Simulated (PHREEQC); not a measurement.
Part of a PHREEQC output (ion-association model, wateq4f.dat) (species under 1e-09 mol/kgw left out):

```
Initial solution 1.

-----------------------------Solution composition------------------------------

	Elements           Molality       Moles

	Ca                1.300e-02   1.300e-02
	Na                1.480e-02   1.480e-02
	P                 7.400e-03   7.400e-03
	S(6)              1.300e-02   1.300e-02

----------------------------Description of solution----------------------------

                                       pH  =   7.811      Charge balance
                                       pe  =   4.000
                        Activity of water  =   0.999
                 Ionic strength (mol/kgw)  =   4.783e-02
                       Mass of water (kg)  =   1.000e+00
                 Total alkalinity (eq/kg)  =   7.400e-03
                       Temperature (°C)  =  25.00
                  Electrical balance (eq)  =   3.615e-13
 Percent error, 100*(Cat-|An|)/(Cat+|An|)  =   0.00
                               Iterations  =  10
                                  Total H  = 1.110198e+02
                                  Total O  = 5.558782e+01

----------------------------Distribution of species----------------------------

                                               Log       Log       Log    mole V
   Species          Molality    Activity  Molality  Activity     Gamma  cm³/mol

   OH-             7.941e-07   6.468e-07    -6.100    -6.189    -0.089     (0)
   H+              1.808e-08   1.547e-08    -7.743    -7.811    -0.068      0.00
   H2O             5.551e+01   9.993e-01     1.744    -0.000     0.000     18.07
Ca            1.300e-02
   Ca+2            6.707e-03   3.208e-03    -2.173    -2.494    -0.320     (0)
   CaSO4           2.894e-03   2.926e-03    -2.539    -2.534     0.005     (0)
   CaHPO4          2.832e-03   2.863e-03    -2.548    -2.543     0.005     (0)
   CaPO4-          5.270e-04   4.380e-04    -3.278    -3.359    -0.080     (0)
   CaH2PO4+        4.005e-05   3.329e-05    -4.397    -4.478    -0.080     (0)
   CaOH+           4.115e-08   3.439e-08    -7.386    -7.464    -0.078     (0)
Na            1.480e-02
   Na+             1.443e-02   1.191e-02    -1.841    -1.924    -0.083     (0)
   NaSO4-          3.285e-04   2.730e-04    -3.483    -3.564    -0.080     (0)
   NaHPO4-         4.552e-05   3.783e-05    -4.342    -4.422    -0.080     (0)
P             7.400e-03
   HPO4-2          3.467e-03   1.628e-03    -2.460    -2.788    -0.328     (0)
   CaHPO4          2.832e-03   2.863e-03    -2.548    -2.543     0.005     (0)
   CaPO4-          5.270e-04   4.380e-04    -3.278    -3.359    -0.080     (0)
   H2PO4-          4.881e-04   4.056e-04    -3.312    -3.392    -0.080     (0)
   NaHPO4-         4.552e-05   3.783e-05    -4.342    -4.422    -0.080     (0)
   CaH2PO4+        4.005e-05   3.329e-05    -4.397    -4.478    -0.080     (0)
   PO4-3           2.600e-07   4.746e-08    -6.585    -7.324    -0.739     (0)
S(6)          1.300e-02
   SO4-2           9.778e-03   4.572e-03    -2.010    -2.340    -0.330     (0)
   CaSO4           2.894e-03   2.926e-03    -2.539    -2.534     0.005     (0)
   NaSO4-          3.285e-04   2.730e-04    -3.483    -3.564    -0.080     (0)
   HSO4-           8.347e-09   6.874e-09    -8.078    -8.163    -0.084     (0)

------------------------------Saturation indices-------------------------------

  Phase               SI** log IAP   log K(298 K,   1 atm)

  Gypsum           -0.25     -4.83   -4.58  CaSO4:2H2O
  H2(g)           -23.62    -26.77   -3.15  H2
  H2O(g)           -1.51     -0.00    1.51  H2O
  Hydroxyapatite   13.83     10.41   -3.42  Ca5(PO4)3OH
  Mirabilite       -5.08     -6.19   -1.11  Na2SO4:10H2O
  O2(g)           -35.95    -38.84   -2.89  O2
  Portlandite      -9.67     13.13   22.80  Ca(OH)2
  Thenardite       -6.01     -6.19   -0.18  Na2SO4

**For a gas, SI = log10(fugacity). Fugacity = pressure * phi / 1 atm.
  For ideal gases, phi = 1.
```

What share of the S does its main species hold, and what mean charge does dissolved S carry?

SO4-2 holds 75 % of the S; over all its species the charge per S is -1.53.

This is a speciation only: nothing precipitates in the calculation. The solution is supersaturated, for example in Hydroxyapatite, so a real one may precipitate; this is no full list. H3PO4, which wateq4f.dat lacks, is added to it with the constant of phreeqc.dat. Rows of some solids may be left out of the saturation table. The pe isn't typed and stays at its default of 4, so the indices of metals, sulfur and redox gases mean little.
